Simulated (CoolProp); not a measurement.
A single-stage vapour-compression cycle with the fluid: evaporating at 310.15 K (dew point), condensing at 332.15 K (bubble point), superheat 8 K, subcooling 2 K, compressor efficiency 0.7, no pressure losses. The same conditions are run with several fluids, on thermodynamics alone (safety and materials aside).

The numbers come from the reference Helmholtz-energy equation of state of each fluid (R227EA: Lemmon 2016; acetone: Lemmon 2006; isohexane: Lemmon 2006; CF3OCH3 (HFE-143m): Akasaka 2012; R507A: Lemmon 2003; R152A: Outcalt 1996) in CoolProp. Blends and air are pseudo-pure fits.

```
fluid               cooling COP  pressure ratio  discharge temperature (K)  refrigerating effect (kJ/kg)  volumetric capacity (kJ/m³)
------------------  -----------  --------------  -------------------------  ----------------------------  ---------------------------
R227EA                     8.31            1.78                      337.5                          86.7                         4280
acetone                     ___            2.22                      356.9                           489                          558
isohexane                   ___             ___                      337.9                           306                          464
CF3OCH3 (HFE-143m)         8.51            1.74                      343.8                           145                         5320
R507A                      7.08            1.66                      345.8                           ___                         8660
R152A                      8.68            1.75                        ___                           236                         5860
```

Task: What belongs in the gaps?

Result: 
- acetone, cooling COP: 9.36
- isohexane, cooling COP: 9.25
- isohexane, pressure ratio: 2.15
- R507A, refrigerating effect (kJ/kg): 96.3
- R152A, discharge temperature (K): 350.6
